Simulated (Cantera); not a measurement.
What does this Cantera script print?

```python
import numpy as np
import cantera as ct

gas_names = """
    C CN CO CO2 C2 CCN CNC C2N2 C2O C3 C3O2 C4 C4N2 C5 N NCO NO NO2 NO3 N2 N2O O O2 O3 Si SiC SiC2 SiN
    SiO SiO2 Si2 Si2C Si2N Si3
""".split()
cond_names = """
    C(gr) Si(cr) Si(L) SiC(b) SiO2(Lqz) SiO2(hqz) SiO2(L) Si2N2O(s) Si3N4(a)
""".split()


# ... load() reads the species with a 1 bar reference pressure and builds the phases ...
atoms = {
    'SiC': {'Si': 1, 'C': 1},
    'CO2': {'C': 1, 'O': 2},
    'N2': {'N': 2},
}
top_T = {'C(gr)': 4500, 'SiC(b)': 3050, 'Si2N2O(s)': 2100, 'Si3N4(a)': 2400}  # K; cautious upper limits of use, not melting points


# ... equilibrate(T, P, feed) seeds the gas with the atoms and calls Mixture.equilibrate('TP', solver="vcs", rtol=1e-11, max_steps=5000) ...
results = []
T = 1773.15  # K
P = 120  # Pa
for m in [20, 62, 100, 150, 190, 230, 270, 310]:
    feed = {'SiC': 1, 'CO2': 4.8, 'N2': m}  # mol
    mix = equilibrate(T, P, feed)
    results.append((T, P, feed, dict(zip(mix.species_names, mix.species_moles))))
    x = sorted(zip(gas.X, gas.species_names), reverse=True)
    print(f"T = {T:g} K  P = {P:g} Pa  n(N2) = {m:g} mol  gas = {mix.phase_moles(0):.4g} mol")
    print("   x: " + "  ".join(f"{s} {v:.3e}" for v, s in x if v > 0.0001))
    print("   condensed (mol): " + ("  ".join(f"{mix.phase(i).name} {mix.phase_moles(i):.4g}"
          for i in range(1, mix.n_phases) if mix.phase_moles(i) > 1e-12) or "none"))
```

It prints:

```
T = 1773.15 K  P = 120 Pa  n(N2) = 20 mol  gas = 25.82 mol
   x: N2 7.747e-01  CO 1.543e-01  CO2 7.033e-02  SiO 6.345e-04
   condensed (mol): SiO2(L) 0.9836
T = 1773.15 K  P = 120 Pa  n(N2) = 62 mol  gas = 67.84 mol
   x: N2 9.139e-01  CO 5.837e-02  CO2 2.712e-02  SiO 6.223e-04
   condensed (mol): SiO2(L) 0.9576
T = 1773.15 K  P = 120 Pa  n(N2) = 100 mol  gas = 105.9 mol
   x: N2 9.446e-01  CO 3.721e-02  CO2 1.758e-02  SiO 6.119e-04
   condensed (mol): SiO2(L) 0.935
T = 1773.15 K  P = 120 Pa  n(N2) = 150 mol  gas = 155.9 mol
   x: N2 9.622e-01  CO 2.509e-02  CO2 1.211e-02  SiO 5.991e-04
   condensed (mol): SiO2(L) 0.9062
T = 1773.15 K  P = 120 Pa  n(N2) = 190 mol  gas = 195.9 mol
   x: N2 9.698e-01  CO 1.986e-02  CO2 9.741e-03  SiO 5.896e-04
   condensed (mol): SiO2(L) 0.884
T = 1773.15 K  P = 120 Pa  n(N2) = 230 mol  gas = 235.9 mol
   x: N2 9.748e-01  CO 1.641e-02  CO2 8.173e-03  SiO 5.805e-04
   condensed (mol): SiO2(L) 0.8624
T = 1773.15 K  P = 120 Pa  n(N2) = 270 mol  gas = 276 mol
   x: N2 9.784e-01  CO 1.396e-02  CO2 7.057e-03  SiO 5.719e-04
   condensed (mol): SiO2(L) 0.8415
T = 1773.15 K  P = 120 Pa  n(N2) = 310 mol  gas = 316 mol
   x: N2 9.810e-01  CO 1.213e-02  CO2 6.222e-03  SiO 5.638e-04
   condensed (mol): SiO2(L) 0.821
```

Method: chemical equilibrium by Gibbs-energy minimisation in Cantera with the NASA 1993 tables (ideal gas, pure condensed phases). The tables hold silica as quartz up to 1696 K and as liquid above; real silica turns to tridymite and cristobalite and melts near 1996 K.
